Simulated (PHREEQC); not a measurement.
Part of a PHREEQC output (ion-association model, wateq4f.dat) (species under 1e-09 mol/kgw left out):

```
Initial solution 1.

-----------------------------Solution composition------------------------------

	Elements           Molality       Moles

	C(4)              3.762e-04   3.762e-04  Equilibrium with CO2(g)
	K                 7.200e-04   7.200e-04
	P                 5.500e-04   5.500e-04
	S(6)              1.301e-01   1.301e-01

----------------------------Description of solution----------------------------

                                       pH  =   0.910      Charge balance
                                       pe  =   4.000
                        Activity of water  =   0.995
                 Ionic strength (mol/kgw)  =   1.776e-01
                       Mass of water (kg)  =   1.000e+00
                 Total alkalinity (eq/kg)  =  -2.600e-01
                       Total CO2 (mol/kg)  =   3.762e-04
                       Temperature (°C)  =  20.00
                  Electrical balance (eq)  =  -3.955e-16
 Percent error, 100*(Cat-|An|)/(Cat+|An|)  =  -0.00
                               Iterations  =  15
                                  Total H  = 1.112735e+02
                                  Total O  = 5.602951e+01

----------------------------Distribution of species----------------------------

                                               Log       Log       Log    mole V
   Species          Molality    Activity  Molality  Activity     Gamma  cm³/mol

   H+              1.532e-01   1.231e-01    -0.815    -0.910    -0.095      0.00
   H2O             5.551e+01   9.952e-01     1.744    -0.002     0.000     18.05
C(4)          3.762e-04
   CO2             3.762e-04   3.919e-04    -3.425    -3.407     0.018     (0)
   HCO3-           1.742e-09   1.315e-09    -8.759    -8.881    -0.122     (0)
K             7.200e-04
   K+              6.890e-04   4.980e-04    -3.162    -3.303    -0.141     (0)
   KSO4-           3.099e-05   2.340e-05    -4.509    -4.631    -0.122     (0)
P             5.500e-04
   H3PO4           5.088e-04   5.301e-04    -3.293    -3.276     0.018     (0)
   H2PO4-          4.117e-05   3.108e-05    -4.385    -4.507    -0.122     (0)
S(6)          1.301e-01
   HSO4-           1.063e-01   7.856e-02    -0.973    -1.105    -0.131     (0)
   SO4-2           2.372e-02   7.307e-03    -1.625    -2.136    -0.511     (0)
   KSO4-           3.099e-05   2.340e-05    -4.509    -4.631    -0.122     (0)

------------------------------Saturation indices-------------------------------

  Phase               SI** log IAP   log K(293 K,   1 atm)

  CO2(g)           -2.00     -3.41   -1.41  CO2
  H2(g)            -9.82    -12.95   -3.13  H2
  H2O(g)           -1.64     -0.00    1.64  H2O
  O2(g)           -65.28    -68.13   -2.85  O2

**For a gas, SI = log10(fugacity). Fugacity = pressure * phi / 1 atm.
  For ideal gases, phi = 1.
```

Problem. What share of the P does its main species hold, and what mean charge does dissolved P carry?

Solution. H3PO4 holds 93 % of the P; over all its species the charge per P is -0.07.

No solid was allowed to form. Species that the database lacks are ignored. H3PO4, which wateq4f.dat lacks, is added to it with the constant of phreeqc.dat. Rows of some solids may be left out of the saturation table. The pe isn't typed and stays at its default of 4, so the indices of metals, sulfur and redox gases mean little.
